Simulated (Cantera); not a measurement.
Input (Python, Cantera) and output of one run.

```python
import numpy as np
import cantera as ct

gas_names = """
    O2 CO2
""".split()
cond_names = """
    Mg(cr) MgCO3(s) MgO(s)
""".split()


# ... load() reads the species with a 1 bar reference pressure and builds the phases ...
species = {s.name: s for s in load("nasa_gas.yaml", gas_names) + load("nasa_condensed.yaml", cond_names)}
T = 675
g = {n: (s.thermo.h(T) - T * s.thermo.s(T)) / (ct.gas_constant * T * np.log(10)) for n, s in species.items()}
valid = cond_names  # the entries whose range holds T


def stable(la, lb):
    # potentials (over RT ln 10) of the two non-metals from log10 p(O2) and log10 p(CO2) in bar
    mu = {}
    mu["O"] = (g["O2"] + la) / 2
    mu["C"] = (g["CO2"] + lb - 2 * mu["O"]) / 1
    cost = {}
    for n in valid:
        c = species[n].composition
        cost[n] = (g[n] - sum(c.get(e, 0) * m for e, m in mu.items())) / c["Mg"]
    return min(cost, key=cost.get)


results = []
for lb in [1, -3.8, -8.5, -13.2, -18, -22.8, -27.5, -32.2, -37]:
    row = [stable(la, lb) for la in [-28, -25.8, -23.7, -21.5, -19.4, -17.2, -15.1, -12.9, -10.8, -8.6, -6.5, -4.3, -2.2, 0]]
    results.append(row)
    print(f"{lb:6.1f}  " + " ".join(f"{valid.index(n):x}" for n in row))
print("key: " + ", ".join(f"{i:x} {n}" for i, n in enumerate(valid)))
```

It prints:

```
   1.0  1 1 1 1 1 1 1 1 1 1 1 1 1 1
  -3.8  2 2 2 2 2 2 2 2 2 2 2 2 2 2
  -8.5  2 2 2 2 2 2 2 2 2 2 2 2 2 2
 -13.2  2 2 2 2 2 2 2 2 2 2 2 2 2 2
 -18.0  2 2 2 2 2 2 2 2 2 2 2 2 2 2
 -22.8  2 2 2 2 2 2 2 2 2 2 2 2 2 2
 -27.5  2 2 2 2 2 2 2 2 2 2 2 2 2 2
 -32.2  2 2 2 2 2 2 2 2 2 2 2 2 2 2
 -37.0  2 2 2 2 2 2 2 2 2 2 2 2 2 2
key: 0 Mg(cr), 1 MgCO3(s), 2 MgO(s)
```

Source: NASA polynomial tables (part measured, part estimated), evaluated in Cantera.
